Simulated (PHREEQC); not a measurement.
Part of a PHREEQC output (Pitzer model, pitzer.dat) (species under 1e-09 mol/kgw left out):

```
Initial solution 1.

-----------------------------Solution composition------------------------------

	Elements           Molality       Moles

	Cl                1.900e-01   1.900e-01
	Mn                1.500e-02   1.500e-02
	S(6)              1.500e-02   1.500e-02

----------------------------Description of solution----------------------------

                                       pH  =   0.840      Charge balance
                                       pe  =   4.000
    Specific Conductance (µS/cm,  25°C)  = 61789
                        Density (g/cm³)  =   1.00245
                               Volume (L)  =   1.00673
                        Activity of water  =   0.993
                 Ionic strength (mol/kgw)  =   2.281e-01
                       Mass of water (kg)  =   1.000e+00
                 Total alkalinity (eq/kg)  =  -1.900e-01
                       Temperature (°C)  =  25.00
                  Electrical balance (eq)  =   4.830e-12
 Percent error, 100*(Cat-|An|)/(Cat+|An|)  =   0.00
                               Iterations  =  15
                         Gamma iterations  =   3
                      Osmotic coefficient  =   0.92898
                         Density of water  =   0.99704
                                  Total H  = 1.112024e+02
                                  Total O  = 5.556622e+01

----------------------------Distribution of species----------------------------

                                                    MacInnes  MacInnes
                                MacInnes       Log       Log       Log    mole V
   Species          Molality    Activity  Molality  Activity     Gamma  cm³/mol

   H+              1.790e-01   1.446e-01    -0.747    -0.840    -0.093      0.00
   H2O             5.551e+01   9.933e-01     1.744    -0.003     0.000     18.07
Cl            1.900e-01
   Cl-             1.900e-01   1.343e-01    -0.721    -0.872    -0.151     18.49
Mn            1.500e-02
   Mn+2            1.500e-02   4.533e-03    -1.824    -2.344    -0.520    -17.42
S(6)          1.500e-02
   HSO4-           1.096e-02   7.940e-03    -1.960    -2.100    -0.140     40.68
   SO4-2           4.038e-03   5.766e-04    -2.394    -3.239    -0.845     16.65

------------------------------Saturation indices-------------------------------

  Phase               SI** log IAP   log K(298 K,   1 atm)

  H2O(g)           -1.51     -0.00    1.50  H2O

**For a gas, SI = log10(fugacity). Fugacity = pressure * phi / 1 atm.
  For ideal gases, phi = 1.
```

Q: What share of the S does its main species hold, and what mean charge does dissolved S carry?

A: HSO4- holds 73 % of the S; over all its species the charge per S is -1.27.

This is a speciation only: nothing precipitates in the calculation. Rows of some solids may be left out of the saturation table. The pe isn't typed and stays at its default of 4, so the indices of metals, sulfur and redox gases mean little.
